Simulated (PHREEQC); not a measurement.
**Brine: speciation**

Make-up at 25 °C: 2 mol/kgw Na2CO3, 0.25 mol/kgw Na2SO4 and 0.059 mol/kgw KBr. Closed to the air; pH follows from the charge balance.

Equilibrium calculation in PHREEQC: Pitzer model, pitzer.dat.

Question: Give the saturation index SI = log(IAP/K) of Nahcolite (NaHCO3), Glaserite (NaK3(SO4)2), Trona (Na3H(CO3)2:2H2O), Kalicinite (KHCO3), Mirabilite (Na2SO4:10H2O), Burkeite (Na6CO3(SO4)2), Arcanite (K2SO4), before anything precipitates. Which could form?

Answer: Nahcolite -2.06; Glaserite -4.85; Trona -2.13; Kalicinite -4.62; Mirabilite -0.84; Burkeite -3.26; Arcanite -3.32. All of them are undersaturated. (pH 11.88.)

In brines, pH and single-ion activities rest on the MacInnes convention.
